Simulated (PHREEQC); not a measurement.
Solution A (140 mmol/kgw KH2PO4, 0.092 mmol/kgw KOH and 100 mmol/kgw KCl) is mixed with solution B (0.011 mol TMAH and 0.016 mol H3BO3 per kg of water) at 25 °C; shares are by mass of water, 1 kg in all. Oxygen is held at 0.21 atm. No CO2 enters from the air. Only these solids could form: Sylvite.

The numbers come from PHREEQC with the ion-association model, phreeqc.dat.

```csv
share of solution B,pH,H2PO4- (mol/kgw),H3BO3 (mol/kgw),H2BO3- (mol/kgw)
0,4.42,0.139,0,0
0.1,4.80,0.124,0.00160,8.29e-8
0.2,5.10,0.110,0.00320,3.26e-7
0.3,[?],0.0945,0.00480,8.39e-7
0.4,[?],0.0795,0.00640,1.80e-6
0.5,5.76,0.0644,0.00800,3.56e-6
0.6,5.98,[?],0.00959,6.92e-6
0.7,6.23,0.0343,0.0112,1.41e-5
0.8,6.57,[?],0.0128,3.46e-5
0.9,7.31,0.00430,0.0142,0.000204
1,9.53,0,0.00504,0.0110
```

Some entries are withheld; supply them.


- 0.3, pH: 5.34
- 0.4, pH: 5.55
- 0.6, H2PO4- (mol/kgw): 0.0494
- 0.8, H2PO4- (mol/kgw): 0.0192

(CH3)4N+ isn't in the database: it is added as a free cation with an ion size of 4 Å.
